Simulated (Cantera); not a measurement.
Cantera run, input and output.

```python
import numpy as np
import cantera as ct

gas = ct.Solution("gri30.yaml")
gas.TPX = 1100, 100000, {'C2H4': 1, 'O2': 6.12, 'N2': 23}
reactor = ct.IdealGasReactor(gas, energy="on", clone=False)
net = ct.ReactorNet([reactor])
net.rtol, net.atol = 1e-08, 1e-16
show = ['C2H4', 'O2', 'NO2', 'H2', 'C2H']
times = np.geomspace(6e-06, 0.1, 11)

steps = ct.SolutionArray(gas, extra=["t"])
rows = []
print(f"{'t/s':>10s}{'T/K':>9s}{'P/Pa':>11s}" + "".join(f"{s:>11s}" for s in show))
for t in times:
    while net.time < t:
        t_next = net.step()
        steps.append(gas.state, t=t_next)
    rows.append([np.interp(t, steps.t, y) for y in (steps.T, steps.P, *steps(*show).X.T)])
    print(f"{t:10.3e}{rows[-1][0]:9.1f}{rows[-1][1]:11.4g}" + "".join(f"{x:11.3e}" for x in rows[-1][2:]))
rate = np.gradient(steps.T, steps.t)
print("integrator steps:", len(steps.t))
if steps.T.max() > steps.T[0] + 200:
    print(f"time of steepest temperature rise: {steps.t[rate.argmax()]:.4e} s")
gas.TPX = 1100, 100000, {'C2H4': 1, 'O2': 6.12, 'N2': 23}
gas.equilibrate("UV")
print(f"equilibrium (UV): T = {gas.T:.1f} K  " + "  ".join(f"{s} {gas[s].X[0]:.3e}" for s in show))
```

Output:

```
       t/s      T/K       P/Pa       C2H4         O2        NO2         H2        C2H
 6.000e-06   1100.0      1e+05  3.320e-02  2.032e-01  3.113e-35  1.110e-10  8.746e-27
 1.586e-05   1100.0      1e+05  3.320e-02  2.032e-01  4.385e-34  2.934e-10  5.630e-26
 4.193e-05   1100.0      1e+05  3.320e-02  2.032e-01  5.885e-33  7.757e-10  2.731e-25
 1.108e-04   1100.0      1e+05  3.320e-02  2.032e-01  7.124e-32  2.051e-09  1.108e-24
 2.930e-04   1100.0      1e+05  3.320e-02  2.032e-01  8.881e-31  5.422e-09  6.079e-24
 7.746e-04   1100.0      1e+05  3.320e-02  2.032e-01  2.559e-29  1.434e-08  8.081e-23
 2.048e-03   1100.0      1e+05  3.320e-02  2.032e-01  5.367e-26  3.836e-08  1.062e-20
 5.413e-03   2468.2  2.257e+05  3.883e-29  1.018e-01  1.079e-06  6.595e-04  1.445e-24
 1.431e-02   2454.2  2.243e+05  2.952e-29  9.850e-02  7.556e-06  6.290e-04  1.026e-24
 3.783e-02   2443.5  2.233e+05  2.380e-29  9.603e-02  1.236e-05  6.066e-04  7.859e-25
 1.000e-01   2442.0  2.231e+05  2.306e-29  9.567e-02  1.305e-05  6.034e-04  7.557e-25
integrator steps: 1766
time of steepest temperature rise: 4.4212e-03 s
equilibrium (UV): T = 2442.0 K  C2H4 2.972e-29  O2 9.567e-02  NO2 1.306e-05  H2 6.034e-04  C2H 8.291e-25
```

Model: GRI-Mech 3.0 (53 species, 325 reactions), integrated in Cantera. GRI-Mech 3.0 was tuned for natural gas; its chemistry of ethylene as a main component is partial and can be far from experiment.
